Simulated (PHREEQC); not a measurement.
**Copper plating or etch bath (model solution)**

A solution holds 0.025 mol/kgw Cu(BF4)2 and 0.0024 mol/kgw HBF4, at 25 °C. Closed to the air; pH follows from the charge balance.

Equilibrium calculation in PHREEQC: ion-association model, wateq4f.dat.

**Question.** Give the saturation index SI = log(IAP/K) of Tenorite (CuO), CuF2:2H2O (CuF2:2H2O), before anything precipitates. Which could form?

**Answer.** Tenorite -4.51; CuF2:2H2O -3.05. All of them are undersaturated. (pH 2.54.)

Real BF4- forms and hydrolyses slowly; the run takes it at equilibrium.
